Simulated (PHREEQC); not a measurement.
PHREEQC input (ion-association model, wateq4f.dat):

```
SOLUTION 1
  temp 25
  units mol/kgw
  pH 7 charge
  Br 0.0102
  Cs 0.0102
END
```

Output (species under 1e-10 mol/kgw left out):

```
Initial solution 1.

-----------------------------Solution composition------------------------------

	Elements           Molality       Moles

	Br                1.020e-02   1.020e-02
	Cs                1.020e-02   1.020e-02

----------------------------Description of solution----------------------------

                                       pH  =   6.997      Charge balance
                                       pe  =   4.000
                        Activity of water  =   1.000
                 Ionic strength (mol/kgw)  =   1.020e-02
                       Mass of water (kg)  =   1.000e+00
                 Total alkalinity (eq/kg)  =  -7.852e-19
                       Temperature (°C)  =  25.00
                  Electrical balance (eq)  =   7.852e-19
 Percent error, 100*(Cat-|An|)/(Cat+|An|)  =   0.00
                               Iterations  =   3
                                  Total H  = 1.110124e+02
                                  Total O  = 5.550622e+01

----------------------------Distribution of species----------------------------

                                               Log       Log       Log    mole V
   Species          Molality    Activity  Molality  Activity     Gamma  cm³/mol

   H+              1.104e-07   1.008e-07    -6.957    -6.997    -0.040      0.00
   OH-             1.104e-07   9.929e-08    -6.957    -7.003    -0.046     (0)
   H2O             5.551e+01   9.997e-01     1.744    -0.000     0.000     18.07
Br            1.020e-02
   Br-             1.020e-02   9.191e-03    -1.991    -2.037    -0.045     (0)
Cs            1.020e-02
   Cs+             1.020e-02   9.191e-03    -1.991    -2.037    -0.045     (0)

------------------------------Saturation indices-------------------------------

  Phase               SI** log IAP   log K(298 K,   1 atm)

  H2(g)           -21.99    -25.14   -3.15  H2
  H2O(g)           -1.51     -0.00    1.51  H2O
  O2(g)           -39.20    -42.09   -2.89  O2

**For a gas, SI = log10(fugacity). Fugacity = pressure * phi / 1 atm.
  For ideal gases, phi = 1.
```

Precipitation was switched off in this run. Rows of some solids may be left out of the saturation table. The pe isn't typed and stays at its default of 4, so the indices of metals, sulfur and redox gases mean little.
